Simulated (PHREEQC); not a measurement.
PHREEQC input (ion-association model, phreeqc.dat):

```
SOLUTION 1
  temp 79
  units mol/kgw
  pH 7 charge
  N(5) 0.1
  S(6) 0.005635
  Cu(2) 3.5e-05
  Mn(2) 0.0056
END
```

Output (species under 1e-08 mol/kgw left out):

```
Initial solution 1.

-----------------------------Solution composition------------------------------

	Elements           Molality       Moles

	Cu(2)             3.500e-05   3.500e-05
	Mn(2)             5.600e-03   5.600e-03
	N(5)              1.000e-01   1.000e-01
	S(6)              5.635e-03   5.635e-03

----------------------------Description of solution----------------------------

                                       pH  =   1.117      Charge balance
                                       pe  =   4.000
    Specific Conductance (µS/cm,  79°C)  = 82613
                        Density (g/cm³)  =   0.97616
                               Volume (L)  =   1.03175
                        Activity of water  =   0.996
                 Ionic strength (mol/kgw)  =   1.118e-01
                       Mass of water (kg)  =   1.000e+00
                 Total alkalinity (eq/kg)  =  -1.000e-01
                       Temperature (°C)  =  79.00
                  Electrical balance (eq)  =  -1.766e-15
 Percent error, 100*(Cat-|An|)/(Cat+|An|)  =  -0.00
                               Iterations  =   9
                                  Total H  = 1.111124e+02
                                  Total O  = 5.582876e+01

----------------------------Distribution of species----------------------------

                                               Log       Log       Log    mole V
   Species          Molality    Activity  Molality  Activity     Gamma  cm³/mol

   H+              9.487e-02   7.633e-02    -1.023    -1.117    -0.094      0.00
   H2O             5.551e+01   9.965e-01     1.744    -0.002     0.000     18.53
Cu(2)         3.500e-05
   Cu+2            3.457e-05   1.215e-05    -4.461    -4.915    -0.454    -27.16
   CuSO4           4.325e-07   4.438e-07    -6.364    -6.353     0.011     16.88
Mn(2)         5.600e-03
   Mn+2            5.461e-03   1.920e-03    -2.263    -2.717    -0.454    -18.73
   MnSO4           1.038e-04   1.065e-04    -3.984    -3.973     0.011      9.07
   Mn(NO3)2        3.486e-05   3.577e-05    -4.458    -4.446     0.011     32.17
N(5)          1.000e-01
   NO3-            9.993e-02   7.202e-02    -1.000    -1.143    -0.142     32.51
   Mn(NO3)2        3.486e-05   3.577e-05    -4.458    -4.446     0.011     32.17
S(6)          5.635e-03
   HSO4-           5.126e-03   3.856e-03    -2.290    -2.414    -0.124     41.74
   SO4-2           4.045e-04   1.305e-04    -3.393    -3.884    -0.491     16.97
   MnSO4           1.038e-04   1.065e-04    -3.984    -3.973     0.011      9.07
   CuSO4           4.325e-07   4.438e-07    -6.364    -6.353     0.011     16.88

------------------------------Saturation indices-------------------------------

  Phase               SI** log IAP   log K(352 K,   1 atm)

  H2(g)           -10.45    -13.58   -3.13  H2
  H2O(g)           -0.35     -0.00    0.35  H2O
  Hausmannite     -40.94      8.78   49.72  Mn3O4
  Manganite       -20.71      4.63   25.34  MnOOH
  O2(g)           -47.36    -50.46   -3.10  O2
  Pyrochroite     -15.69     -0.49   15.20  Mn(OH)2
  Pyrolusite      -24.31      9.75   34.06  MnO2:H2O

**For a gas, SI = log10(fugacity). Fugacity = pressure * phi / 1 atm.
  For ideal gases, phi = 1.
```

This is a speciation only: nothing precipitates in the calculation. At this temperature some constants are extrapolated from 25 °C, and those without enthalpy data are left unchanged. Rows of some solids may be left out of the saturation table. The pe isn't typed and stays at its default of 4, so the indices of metals, sulfur and redox gases mean little. Solids whose constants lack an enthalpy keep their 25 °C log K in the table.
